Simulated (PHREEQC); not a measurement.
Part of a PHREEQC output (ion-association model, wateq4f.dat) (species under 1e-09 mol/kgw left out):

```
Initial solution 1.

-----------------------------Solution composition------------------------------

	Elements           Molality       Moles

	Cl                2.100e-03   2.100e-03
	N(-3)             2.100e-03   2.100e-03
	Na                1.300e-03   1.300e-03

----------------------------Description of solution----------------------------

                                       pH  =   9.608      Charge balance
                                       pe  =   4.000
                        Activity of water  =   1.000
                 Ionic strength (mol/kgw)  =   2.129e-03
                       Mass of water (kg)  =   1.000e+00
                 Total alkalinity (eq/kg)  =   1.300e-03
                       Temperature (°C)  =  20.00
                  Electrical balance (eq)  =   2.638e-16
 Percent error, 100*(Cat-|An|)/(Cat+|An|)  =   0.00
                               Iterations  =   6
                                  Total H  = 1.110196e+02
                                  Total O  = 5.550625e+01

----------------------------Distribution of species----------------------------

                                               Log       Log       Log    mole V
   Species          Molality    Activity  Molality  Activity     Gamma  cm³/mol

   OH-             2.896e-05   2.752e-05    -4.538    -4.560    -0.022     (0)
   H2O             5.551e+01   9.999e-01     1.744    -0.000     0.000     18.05
Cl            2.100e-03
   Cl-             2.100e-03   1.996e-03    -2.678    -2.700    -0.022     (0)
N(-3)         2.100e-03
   NH3             1.271e-03   1.271e-03    -2.896    -2.896     0.000     (0)
   NH4+            8.290e-04   7.880e-04    -3.081    -3.103    -0.022     (0)
Na            1.300e-03
   Na+             1.300e-03   1.236e-03    -2.886    -2.908    -0.022     (0)

------------------------------Saturation indices-------------------------------

  Phase               SI** log IAP   log K(293 K,   1 atm)

  H2(g)           -27.22    -30.34   -3.13  H2
  H2O(g)           -1.64     -0.00    1.64  H2O
  Halite           -7.18     -5.61    1.57  NaCl
  NH3(g)           -4.77     -2.90    1.87  NH3
  O2(g)           -30.48    -33.33   -2.85  O2

**For a gas, SI = log10(fugacity). Fugacity = pressure * phi / 1 atm.
  For ideal gases, phi = 1.
```

Task: What share of the N does its main species hold, and what mean charge does dissolved N carry?

Result: NH3 holds 61 % of the N; over all its species the charge per N is 0.39.

No solid was allowed to form. Species that the database lacks are ignored. Rows of some solids may be left out of the saturation table. The pe isn't typed and stays at its default of 4, so the indices of metals, sulfur and redox gases mean little.
